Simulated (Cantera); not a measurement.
Cantera with NASA thermochemical tables; ideal gases at 1 bar, condensed phases pure. Values are per mole of reaction as written; species without (g) are pure solids or liquids, kept so even where they would boil at 1 bar.

Problem. Between 300 and 1225 K, where is each reaction favourable under standard conditions?
- 3 HBO2(g) = 3 OH(g) + 3 B + O3(g)

Solution. 
- 3 HBO2(g) = 3 OH(g) + 3 B + O3(g): ΔG° is 1915 kJ at 300 K and 1806 kJ at 1225 K; it stays positive (K < 1). ΔH° is 1969 kJ and ΔS° 132 J/K at 1225 K.
